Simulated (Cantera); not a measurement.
Input (Python, Cantera) and output of one run.

```python
import numpy as np
import cantera as ct

gas_names = [...]  # 93 gases of nasa_gas.yaml made of C, H, N, Ti
cond_names = """
    C(gr) C6H6(L) C7H8(L) C8H18(L),n-octa Ti(a) Ti(b) Ti(L) TiC(s) TiC(L) TiN(s) TiN(L)
""".split()


# ... load() reads the species with a 1 bar reference pressure and builds the phases ...
atoms = {
    'Ti(NMe2)4': {'Ti': 1, 'C': 8, 'H': 24, 'N': 4},
    'NH3': {'N': 1, 'H': 3},
}
top_T = {'C(gr)': 4500}  # K; cautious upper limits of use, not melting points


# ... equilibrate(T, P, feed) seeds the gas with the atoms and calls Mixture.equilibrate('TP', solver="vcs", rtol=1e-11, max_steps=5000) ...
results = []
feed = {'Ti(NMe2)4': 1, 'NH3': 1.5}  # mol
P = 22000  # Pa
for T in [1175, 1275, 1375, 1475, 1575, 1675, 1775, 1875, 1975, 2075, 2175]:
    mix = equilibrate(T, P, feed)
    results.append((T, P, feed, dict(zip(mix.species_names, mix.species_moles))))

top = {s: max(r[3][s] / sum(r[3][g] for g in gas_names) for r in results) for s in gas_names}
cols = sorted((s for s in top if top[s] > 1e-06), key=lambda s: -top[s])[:7]
seen = [c for c in cond_names if any(r[3].get(c, 0) > 1e-12 for r in results)]
print("log10 of partial pressures in bar; condensed amounts in mol")
print(f"{'T/K':>10s}" + "".join(f"{s[:9]:>10s}" for s in cols + seen))
for T, P, feed, n in results:
    ng = sum(n[g] for g in gas_names)
    print(f"{T:10.4g}" + "".join(f"{np.log10(max(n[s] / ng * P / 1e5, 1e-99)):10.3f}" for s in cols)
          + "".join(f"{n.get(c, 0):10.4g}" for c in seen))
```

Output:

```
log10 of partial pressures in bar; condensed amounts in mol
       T/K        H2        N2       HCN         H       CH4 C2H2,acet       HNC     C(gr)    TiC(s)    TiN(s)
      1175    -0.723    -1.522    -5.373    -7.273    -3.164    -7.919    -7.731     7.948         0         1
      1275    -0.722    -1.522    -4.911    -6.494    -3.477    -7.138    -7.056     7.974         0         1
      1375    -0.722    -1.523    -4.516    -5.826    -3.747    -6.472    -6.481     7.984         0         1
      1475    -0.722    -1.523    -4.176    -5.248    -3.980    -5.898    -5.985     7.987         0         1
      1575    -0.722    -1.524    -3.880    -4.742    -4.184    -5.397    -5.552     7.984         0         1
      1675    -0.735    -1.450    -3.589    -4.303    -4.389    -4.971    -5.141     6.975         1         0
      1775    -0.735    -1.452    -3.359    -3.906    -4.547    -4.582    -4.804     6.959         1         0
      1875    -0.736    -1.453    -3.154    -3.551    -4.689    -4.235    -4.505     6.933         1         0
      1975    -0.737    -1.456    -2.971    -3.232    -4.817    -3.925    -4.237     6.893         1         0
      2075    -0.739    -1.460    -2.807    -2.944    -4.934    -3.646    -3.996     6.835         1         0
      2175    -0.743    -1.465    -2.661    -2.683    -5.042    -3.394    -3.779     6.754         1         0
```

Method: chemical equilibrium by Gibbs-energy minimisation in Cantera with the NASA 1993 tables (ideal gas, pure condensed phases). The feed counts by its element totals alone. TiN, TiC: taken at fixed stoichiometry. Condensed phases not in the tables: solid solutions among these carbides, nitrides and lower oxides.
